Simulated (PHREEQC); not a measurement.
Predominance of As at 10 °C: total As 4e-07 mol/kgw, in an inert sodium salt; pH is set by adding NaOH or an inert acid, and the ionic strength runs from 0.010 to 0.13 mol/kgw over the map. No CO2 enters from the air. The second axis is pe, inside the stability field of water, with full redox equilibrium. Only these solids could form: Arsenolite, As_native.  Each point names the form that holds most of the As.

Computed with PHREEQC (ion-association model, wateq4f.dat).

### Question
Which form predominates at each of these points? (1) pH 1, pe 15.5 (Eh 0.87 V); (2) pH 2, pe 3.5 (Eh 0.20 V); (3) pH 13, pe 3.5 (Eh 0.20 V); (4) pH 9, pe 5 (Eh 0.28 V); (5) pH 5, pe 14 (Eh 0.79 V).

### Answer
(1) H3AsO4 (aq); (2) H3AsO3 (aq); (3) AsO4-3; (4) HAsO4-2; (5) H2AsO4-.

Phases and species missing from the database can't appear, and slow reactions may keep a real system off this map. Constants without temperature data keep their 25 °C values here.
